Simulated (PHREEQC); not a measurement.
Part of a PHREEQC output (ion-association model, phreeqc.dat) (species under 1e-09 mol/kgw left out):

```
Initial solution 1.

-----------------------------Solution composition------------------------------

	Elements           Molality       Moles

	Cl                6.200e-04   6.200e-04
	Fe(2)             6.000e-03   6.000e-03
	Mg                2.800e-02   2.800e-02
	Na                9.800e-05   9.800e-05
	S(6)              3.405e-02   3.405e-02

----------------------------Description of solution----------------------------

                                       pH  =   3.544      Charge balance
                                       pe  =   4.000
    Specific Conductance (µS/cm,  25°C)  = 3878
                        Density (g/cm³)  =   1.00132
                               Volume (L)  =   1.00298
                        Activity of water  =   0.999
                 Ionic strength (mol/kgw)  =   7.841e-02
                       Mass of water (kg)  =   1.000e+00
                 Total alkalinity (eq/kg)  =  -6.200e-04
                       Temperature (°C)  =  25.00
                  Electrical balance (eq)  =   1.531e-12
 Percent error, 100*(Cat-|An|)/(Cat+|An|)  =   0.00
                               Iterations  =   8
                                  Total H  = 1.110131e+02
                                  Total O  = 5.564241e+01

----------------------------Distribution of species----------------------------

                                               Log       Log       Log    mole V
   Species          Molality    Activity  Molality  Activity     Gamma  cm³/mol

   H+              3.423e-04   2.859e-04    -3.466    -3.544    -0.078      0.00
   H2O             5.551e+01   9.991e-01     1.744    -0.000     0.000     18.07
Cl            6.200e-04
   Cl-             6.186e-04   4.850e-04    -3.209    -3.314    -0.106     18.31
   FeCl+           1.366e-06   1.086e-06    -5.865    -5.964    -0.100     (0)
Fe(2)         6.000e-03
   Fe+2            3.786e-03   1.622e-03    -2.422    -2.790    -0.368    -21.53
   FeSO4           2.207e-03   2.248e-03    -2.656    -2.648     0.008     18.97
   FeHSO4+         5.313e-06   4.224e-06    -5.275    -5.374    -0.100     (0)
   FeCl+           1.366e-06   1.086e-06    -5.865    -5.964    -0.100     (0)
   FeOH+           2.245e-09   1.792e-09    -8.649    -8.747    -0.098     (0)
Mg            2.800e-02
   Mg+2            1.576e-02   6.822e-03    -1.802    -2.166    -0.364    -21.20
   MgSO4           1.224e-02   1.246e-02    -1.912    -1.904     0.008      5.84
Na            9.800e-05
   Na+             9.433e-05   7.538e-05    -4.025    -4.123    -0.097     -1.14
   NaSO4-          3.667e-06   2.944e-06    -5.436    -5.531    -0.095     15.97
S(6)          3.405e-02
   SO4-2           1.932e-02   7.791e-03    -1.714    -2.108    -0.394     15.45
   MgSO4           1.224e-02   1.246e-02    -1.912    -1.904     0.008      5.84
   FeSO4           2.207e-03   2.248e-03    -2.656    -2.648     0.008     18.97
   HSO4-           2.724e-04   2.166e-04    -3.565    -3.664    -0.100     40.50
   FeHSO4+         5.313e-06   4.224e-06    -5.275    -5.374    -0.100     (0)
   NaSO4-          3.667e-06   2.944e-06    -5.436    -5.531    -0.095     15.97

------------------------------Saturation indices-------------------------------

  Phase               SI** log IAP   log K(298 K,   1 atm)

  H2(g)           -15.14    -18.24   -3.10  H2
  H2O(g)           -1.50     -0.00    1.50  H2O
  Halite           -9.01     -7.44    1.57  NaCl
  Melanterite      -2.69     -4.90   -2.21  FeSO4:7H2O
  O2(g)           -53.01    -55.91   -2.89  O2

**For a gas, SI = log10(fugacity). Fugacity = pressure * phi / 1 atm.
  For ideal gases, phi = 1.
```

Task: What share of the Na does its main species hold, and what mean charge does dissolved Na carry?

Result: Na+ holds 96 % of the Na; over all its species the charge per Na is 0.93.

This is a speciation only: nothing precipitates in the calculation. Rows of some solids may be left out of the saturation table. The pe isn't typed and stays at its default of 4, so the indices of metals, sulfur and redox gases mean little.
